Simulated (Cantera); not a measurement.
# Premixed flame

A freely propagating, adiabatic, planar premixed flame of 6.70 % C2H6, 19.6 % O2, 73.7 % N2, unburnt at 550 K and 100.0 Torr; mixture-averaged transport, grid criteria slope 0.08 and curve 0.16, no radiation.

Model: GRI-Mech 3.0 (53 species, 325 reactions), integrated in Cantera. Burning velocities carry a grid error of a few per cent, more on coarse grids.

```
z (mm)  T (K)  u (m/s)   x C2H6     x O2    x CH2O     x NO    x C2H4       x H
------  -----  -------  -------  -------  --------  -------  --------  --------
-5.67     550     1.44   0.0669    0.195   1.45e-7    <1e-8   2.86e-7     <1e-8
-3.78     552     1.45   0.0667    0.195   2.59e-6    <1e-8   5.14e-6   1.05e-8
-2.83     558     1.47   0.0664    0.193   1.67e-5  2.17e-8   3.35e-5   1.36e-7
-1.89     611     1.63   0.0646    0.188  0.000188  2.13e-7  0.000387   2.62e-6
-0.945   1004     2.77   0.0470    0.151   0.00172  2.60e-6   0.00389  0.000119
-0.472   1417     4.02   0.0198    0.107   0.00212  6.49e-6   0.00671   0.00111
0        1794     5.21  0.00148   0.0594  0.000984  1.39e-5   0.00332   0.00555
0.472    1966     5.74  1.06e-5   0.0298  0.000182  2.52e-5  0.000287    0.0112
0.945    2008     5.85  1.65e-8   0.0172   1.71e-5  3.47e-5   8.86e-6    0.0149
1.89     2027     5.88    <1e-8   0.0106   9.30e-8  4.29e-5     <1e-8    0.0175
3.78     2040     5.90    <1e-8  0.00883     <1e-8  4.70e-5     <1e-8    0.0180
7.56     2056     5.93    <1e-8  0.00827     <1e-8  5.11e-5     <1e-8    0.0173
15.1     2081     5.99    <1e-8  0.00764     <1e-8  5.93e-5     <1e-8    0.0158
```
x: mole fraction of selected species; z is measured from the peak of heat release.

The laminar burning velocity is 144 cm/s, the thermal thickness is 1.89 mm and the peak x(CH2O) comes out as 0.00219. The peak x(C2H4) comes out as 0.00675, the peak x(H) is 0.0181 and the grid points is 162.
